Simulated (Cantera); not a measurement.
What does this Cantera script print?

```python
import numpy as np
import cantera as ct

gas_names = """
    O2 N2
""".split()
cond_names = """
    V(cr) VN(s) VO(s) V2O3(s) V2O4(II) V2O5(L)
""".split()


def load(file, names, dense=False):
    # The tables refer to 1 bar. Condensed volumes are neglected.
    table = {s.name: s for s in ct.Species.list_from_file(file)}
    out = []
    for n in names:
        d = dict(table[n].input_data)
        d["thermo"] = dict(d["thermo"], **{"reference-pressure": 1e5})
        if dense:
            d["equation-of-state"] = {"model": "constant-volume", "density": "1e6 g/cm^3"}
        out.append(ct.Species.from_dict(d))
    return out


species = {s.name: s for s in load("nasa_gas.yaml", gas_names) + load("nasa_condensed.yaml", cond_names)}
T = 1775
g = {n: (s.thermo.h(T) - T * s.thermo.s(T)) / (ct.gas_constant * T * np.log(10)) for n, s in species.items()}
valid = cond_names  # the entries whose range holds T


def stable(la, lb):
    # potentials (over RT ln 10) of the two non-metals from log10 p(O2) and log10 p(N2) in bar
    mu = {}
    mu["O"] = (g["O2"] + la) / 2
    mu["N"] = (g["N2"] + lb) / 2
    cost = {}
    for n in valid:
        c = species[n].composition
        cost[n] = (g[n] - sum(c.get(e, 0) * m for e, m in mu.items())) / c["V"]
    return min(cost, key=cost.get)


results = []
for lb in [1, -0.2, -1.4, -2.7, -3.9, -5.1, -6.3, -7.6, -8.8, -10]:
    row = [stable(la, lb) for la in [-24, -22.7, -21.5, -20.2, -18.9, -17.7, -16.4, -15.2, -13.9, -12.6, -11.4, -10.1, -8.8, -7.6, -6.3, -5.1, -3.8, -2.5, -1.3, 0]]
    results.append(row)
    print(f"{lb:6.1f}  " + " ".join(f"{valid.index(n):x}" for n in row))
print("key: " + ", ".join(f"{i:x} {n}" for i, n in enumerate(valid)))
```

Output:

```
   1.0  1 1 1 1 1 1 1 1 1 1 3 3 3 3 3 3 4 4 4 5
  -0.2  1 1 1 1 1 1 1 1 1 2 3 3 3 3 3 3 4 4 4 5
  -1.4  1 1 1 1 1 1 1 1 2 2 3 3 3 3 3 3 4 4 4 5
  -2.7  1 1 1 1 1 1 1 2 2 2 3 3 3 3 3 3 4 4 4 5
  -3.9  1 1 1 1 1 1 2 2 2 2 3 3 3 3 3 3 4 4 4 5
  -5.1  0 0 0 0 0 0 2 2 2 2 3 3 3 3 3 3 4 4 4 5
  -6.3  0 0 0 0 0 0 2 2 2 2 3 3 3 3 3 3 4 4 4 5
  -7.6  0 0 0 0 0 0 2 2 2 2 3 3 3 3 3 3 4 4 4 5
  -8.8  0 0 0 0 0 0 2 2 2 2 3 3 3 3 3 3 4 4 4 5
 -10.0  0 0 0 0 0 0 2 2 2 2 3 3 3 3 3 3 4 4 4 5
key: 0 V(cr), 1 VN(s), 2 VO(s), 3 V2O3(s), 4 V2O4(II), 5 V2O5(L)
```

Standard-state values (1 bar) from the NASA 1993 polynomials, evaluated with Cantera. VN, VO: taken at fixed stoichiometry. Not in the tables: V3O5 to V6O13, V2N.
